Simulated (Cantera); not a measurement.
Gas activation for diamond growth

An isothermal, constant-pressure homogeneous reactor starts with 3.47 % CH4, 96.4 % H2, 0.0964 % O2, at 2575 K and 48.0 Torr.

Computed with Cantera and GRI-Mech 3.0 (53 species, 325 reactions). GRI-Mech 3.0 stops at C3 and has no aromatics, soot or wall deposition, so with more carbon than oxygen in the feed, carbon stays in small species such as C2H2 where larger ones or solid carbon would form.

```json
[
 {"t (s)": "6.00e-5", "x CH4": "0.0274", "x H2": "0.953", "x O2": "0.000533", "x H2O2": "1.67e-8", "x CH2O": "1.12e-6", "x C2H6": "3.29e-6"},
 {"t (s)": "0.000153", "x CH4": "0.0181", "x H2": "0.943", "x O2": "3.21e-5", "x H2O2": "6.10e-10", "x CH2O": "3.60e-7", "x C2H6": "3.47e-6"},
 {"t (s)": "0.000391", "x CH4": "0.00645", "x H2": "0.941", "x O2": "5.81e-10", "x H2O2": "<1e-12", "x CH2O": "1.80e-7", "x C2H6": "6.21e-7"},
 {"t (s)": "0.000999", "x CH4": "0.00133", "x H2": "0.936", "x O2": "2.71e-10", "x H2O2": "<1e-12", "x CH2O": "5.23e-8", "x C2H6": "3.23e-8"},
 {"t (s)": "0.00255", "x CH4": "0.000304", "x H2": "0.927", "x O2": "1.98e-10", "x H2O2": "<1e-12", "x CH2O": "1.24e-8", "x C2H6": "2.02e-9"},
 {"t (s)": "0.00651", "x CH4": "0.000102", "x H2": "0.913", "x O2": "2.22e-11", "x H2O2": "<1e-12", "x CH2O": "1.76e-9", "x C2H6": "2.72e-10"},
 {"t (s)": "0.0166", "x CH4": "1.69e-5", "x H2": "0.890", "x O2": "<1e-12", "x H2O2": "<1e-12", "x CH2O": "6.51e-11", "x C2H6": "9.37e-12"},
 {"t (s)": "0.0424", "x CH4": "7.97e-6", "x H2": "0.865", "x O2": "<1e-12", "x H2O2": "<1e-12", "x CH2O": "4.35e-11", "x C2H6": "2.54e-12"},
 {"t (s)": "0.108", "x CH4": "6.67e-6", "x H2": "0.856", "x O2": "<1e-12", "x H2O2": "<1e-12", "x CH2O": "3.84e-11", "x C2H6": "1.89e-12"},
 {"t (s)": "0.277", "x CH4": "6.63e-6", "x H2": "0.856", "x O2": "<1e-12", "x H2O2": "<1e-12", "x CH2O": "3.83e-11", "x C2H6": "1.88e-12"},
 {"t (s)": "0.706", "x CH4": "6.63e-6", "x H2": "0.856", "x O2": "<1e-12", "x H2O2": "<1e-12", "x CH2O": "3.83e-11", "x C2H6": "1.88e-12"},
 {"t (s)": "1.80", "x CH4": "6.63e-6", "x H2": "0.856", "x O2": "<1e-12", "x H2O2": "<1e-12", "x CH2O": "3.83e-11", "x C2H6": "1.88e-12"},
 {"t (s)": "4.60", "x CH4": "6.63e-6", "x H2": "0.856", "x O2": "<1e-12", "x H2O2": "<1e-12", "x CH2O": "3.83e-11", "x C2H6": "1.88e-12"},
 {"t (s)": "11.8", "x CH4": "6.63e-6", "x H2": "0.856", "x O2": "<1e-12", "x H2O2": "<1e-12", "x CH2O": "3.83e-11", "x C2H6": "1.88e-12"},
 {"t (s)": "30.0", "x CH4": "6.63e-6", "x H2": "0.856", "x O2": "<1e-12", "x H2O2": "<1e-12", "x CH2O": "3.83e-11", "x C2H6": "1.88e-12"}
]
```
x: mole fraction; the columns are a selection and need not sum to one.

Equilibrium at this temperature and pressure: CH4 6.72e-6, H2 0.856, O2 <1e-12, H2O2 <1e-12, CH2O 3.83e-11, C2H6 1.92e-12 (gas phase only).
